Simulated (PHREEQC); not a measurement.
**Reverse-osmosis permeate: an equilibrium model**

A made-up water analysis in mg/kgw, 25 °C, pH 6.11, pe 11.8:

```json
[
 {"constituent": "Na", "mg/kgw": "0.992"},
 {"constituent": "K", "mg/kgw": "0.359"},
 {"constituent": "Ca", "mg/kgw": "0.716"},
 {"constituent": "Mg", "mg/kgw": "0.459"},
 {"constituent": "Cl", "mg/kgw": "0.0576"},
 {"constituent": "S(6) as SO4", "mg/kgw": "1.14"},
 {"constituent": "Alkalinity as HCO3", "mg/kgw": "6.22"},
 {"constituent": "Ni", "mg/kgw": "0.00524"},
 {"constituent": "B", "mg/kgw": "0.00378"},
 {"constituent": "Cd", "mg/kgw": "0.0473"},
 {"constituent": "O(0) (dissolved oxygen)", "mg/kgw": "0.0038"},
 {"constituent": "Pb", "mg/kgw": "0.0507"},
 {"constituent": "Ba", "mg/kgw": "0.157"}
]
```

Valence states are taken as typed.

The numbers come from PHREEQC with the ion-association model, wateq4f.dat.

Each row changes one thing in this solution. No solid was allowed to form.

```csv
case,CO2 (mol/kgw),HCO3- (mol/kgw),Pb+2 (mol/kgw),Ni+2 (mol/kgw),MgSO4 (mol/kgw),CaSO4 (mol/kgw),SI of Barite (BaSO4),SI of Cerrusite (PbCO3)
as made,0.000176,0.000103,2.03e-7,8.44e-8,4.59e-8,3.70e-8,-0.96,-1.80
Cd from 0.0473 to 0.0946 mg/kgw,0.000176,0.000103,2.03e-7,8.44e-8,4.59e-8,3.70e-8,-0.96,-1.80
temperature from 25 to 80 °C at the same typed pH,___,0.000102,1.94e-7,8.21e-8,1.47e-7,5.55e-8,-1.41,-2.18
pH from 6.11 to 6.61 at the same alkalinity,5.54e-5,0.000102,1.66e-7,7.76e-8,4.59e-8,3.70e-8,-0.96,-1.39
all concentrations times 2 at the same typed pH,0.000348,0.000204,3.55e-7,___,1.73e-7,1.39e-7,-0.38,___
```

Q: Fill in the missing entries.

A: 
- temperature from 25 to 80 °C at the same typed pH, CO2 (mol/kgw): 0.000170
- all concentrations times 2 at the same typed pH, Ni+2 (mol/kgw): 1.61e-7
- all concentrations times 2 at the same typed pH, SI of Cerrusite (PbCO3): -1.28

Away from 25 °C the constants follow the database's enthalpies or fits; those with neither stay at their 25 °C values. The database's nickel carbonate constants are estimates that later reviews lower a good deal.
